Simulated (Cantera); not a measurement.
Input (Python, Cantera) and output of one run.

```python
import numpy as np
import cantera as ct

gas_names = """
    C CCL CCL2 CCL3 CCL4 CH CHCL CHCL3 CH2 CH2CL2 CH3 CH3CL CH4 C2 C2CL2 C2CL4 C2CL6 C2H C2HCL
    C2H2,acetylene C2H2,vinylidene C2H3,vinyl C2H4 C2H5 C2H6 C3 C3H3,propargyl C3H4,allene C3H4,propyne
    C3H4,cyclo- C3H5,allyl C3H6,propylene C3H6,cyclo- C3H7,n-propyl C3H7,i-propyl C3H8 C4 C4H2
    C4H4,1,3-cyclo- C4H6,butadiene C4H6,2-butyne C4H6,cyclo- C4H8,1-butene C4H8,cis2-buten
    C4H8,tr2-butene C4H8,isobutene C4H8,cyclo- C4H9,n-butyl C4H9,i-butyl C4H9,s-butyl C4H9,t-butyl
    C4H10,isobutane C4H10,n-butane C5 C5H6,1,3cyclo- C5H8,cyclo- C5H10,1-pentene C5H10,cyclo-
    C5H11,pentyl C5H11,t-pentyl C5H12,n-pentane C5H12,i-pentane CH3C(CH3)2CH3 C6H2 C6H5,phenyl C6H6
    C6H10,cyclo- C6H12,1-hexene C6H12,cyclo- C6H13,n-hexyl C7H7,benzyl C7H8 C7H14,1-heptene
    C7H15,n-heptyl C7H16,n-heptane C8H8,styrene C8H10,ethylbenz C8H16,1-octene C8H17,n-octyl
    C8H18,isooctane C8H18,n-octane C9H19,n-nonyl C10H8,naphthale C10H21,n-decyl C12H9,o-bipheny
    C12H10,bipheny CL CL2 H HCL H2
""".split()
cond_names = """
    C(gr) C6H6(L) C7H8(L) C8H18(L),n-octa
""".split()


def load(file, names, dense=False):
    # The tables refer to 1 bar. Condensed volumes are neglected.
    table = {s.name: s for s in ct.Species.list_from_file(file)}
    out = []
    for n in names:
        d = dict(table[n].input_data)
        d["thermo"] = dict(d["thermo"], **{"reference-pressure": 1e5})
        if dense:
            d["equation-of-state"] = {"model": "constant-volume", "density": "1e6 g/cm^3"}
        out.append(ct.Species.from_dict(d))
    return out


gas = ct.Solution(thermo="ideal-gas", species=load("nasa_gas.yaml", gas_names))
cond = {s.name: ct.Solution(thermo="fixed-stoichiometry", species=[s], name=s.name)
        for s in load("nasa_condensed.yaml", cond_names, dense=True)}
atoms = {
    'CCl4': {'C': 1, 'CL': 4},
    'H2': {'H': 2},
}
top_T = {'C(gr)': 4500}  # K; cautious upper limits of use, not melting points


def equilibrate(T, P, feed):
    n = {}
    for name, mol in feed.items():
        for a, k in atoms[name].items():
            n[a] = n.get(a, 0.0) + k * mol
    gas.TPX = T, P, n
    mass = sum(n.values()) * gas.mean_molecular_weight
    gas.equilibrate("TP")
    valid = [c for c in cond.values() if c.min_temp <= T <= top_T.get(c.name, c.max_temp)]
    mix = ct.Mixture([(gas, mass / gas.mean_molecular_weight)] + [(c, 0.0) for c in valid])
    mix.T, mix.P = T, P
    mix.equilibrate("TP", solver="vcs", rtol=1e-11, max_steps=5000)
    return mix


results = []
feed = {'CCl4': 1, 'H2': 0.15}  # mol
P = 1.4  # Pa
for T in [2400, 2450, 2500, 2550, 2600, 2650, 2700, 2750, 2800]:
    mix = equilibrate(T, P, feed)
    results.append((T, P, feed, dict(zip(mix.species_names, mix.species_moles))))
    x = sorted(zip(gas.X, gas.species_names), reverse=True)
    print(f"T = {T:g} K  P = {P:g} Pa  gas = {mix.phase_moles(0):.4g} mol")
    print("   x: " + "  ".join(f"{s} {v:.3e}" for v, s in x if v > 0.001))
    print("   condensed (mol): " + ("  ".join(f"{mix.phase(i).name} {mix.phase_moles(i):.4g}"
          for i in range(1, mix.n_phases) if mix.phase_moles(i) > 1e-12) or "none"))
```

Result:

```
T = 2400 K  P = 1.4 Pa  gas = 4.325 mol
   x: CL 9.204e-01  H 6.429e-02  C3 7.005e-03  HCL 4.591e-03  C 2.838e-03
   condensed (mol): C(gr) 0.8908
T = 2450 K  P = 1.4 Pa  gas = 4.39 mol
   x: CL 9.084e-01  H 6.512e-02  C3 1.604e-02  C 5.895e-03  HCL 2.890e-03  C2 1.464e-03
   condensed (mol): C(gr) 0.7487
T = 2500 K  P = 1.4 Pa  gas = 4.521 mol
   x: CL 8.829e-01  H 6.434e-02  C3 3.550e-02  C 1.189e-02  C2 3.271e-03  HCL 1.780e-03
   condensed (mol): C(gr) 0.4318
T = 2550 K  P = 1.4 Pa  gas = 4.704 mol
   x: CL 8.493e-01  H 6.252e-02  C3 5.931e-02  C 2.146e-02  C2 5.994e-03  HCL 1.086e-03
   condensed (mol): none
T = 2600 K  P = 1.4 Pa  gas = 4.74 mol
   x: CL 8.432e-01  H 6.246e-02  C3 5.474e-02  C 3.129e-02  C2 7.322e-03
   condensed (mol): none
T = 2650 K  P = 1.4 Pa  gas = 4.786 mol
   x: CL 8.353e-01  H 6.212e-02  C3 4.887e-02  C 4.443e-02  C2 8.665e-03
   condensed (mol): none
T = 2700 K  P = 1.4 Pa  gas = 4.845 mol
   x: CL 8.252e-01  H 6.154e-02  C 6.126e-02  C3 4.168e-02  C2 9.860e-03
   condensed (mol): none
T = 2750 K  P = 1.4 Pa  gas = 4.917 mol
   x: CL 8.133e-01  C 8.161e-02  H 6.076e-02  C3 3.340e-02  C2 1.067e-02
   condensed (mol): none
T = 2800 K  P = 1.4 Pa  gas = 4.998 mol
   x: CL 8.001e-01  C 1.044e-01  H 5.985e-02  C3 2.462e-02  C2 1.084e-02
   condensed (mol): none
```

Cantera equilibrium calculation (NASA polynomials, part measured and part estimated; ideal gas, pure solids and liquids).
